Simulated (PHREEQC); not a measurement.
Dissolve 0.0052 mol FeCl3, 0.0047 mol MgSO4, 0.00037 mol NaHCO3 and 0.0088 mol Na2SO4 per kg of water at 25 °C. Closed to the air; pH follows from the charge balance.

Computed with PHREEQC (ion-association model, phreeqc.dat).

Q: Give the saturation index SI = log(IAP/K) of Goethite (FeOOH), Hematite (Fe2O3), Halite (NaCl), Fe(OH)3(a) (Fe(OH)3), before anything precipitates. Which could form?

A: Goethite +5.98; Hematite +13.97; Halite -5.30; Fe(OH)3(a) +0.09. Supersaturated: Goethite, Hematite, Fe(OH)3(a). (pH 3.06.)
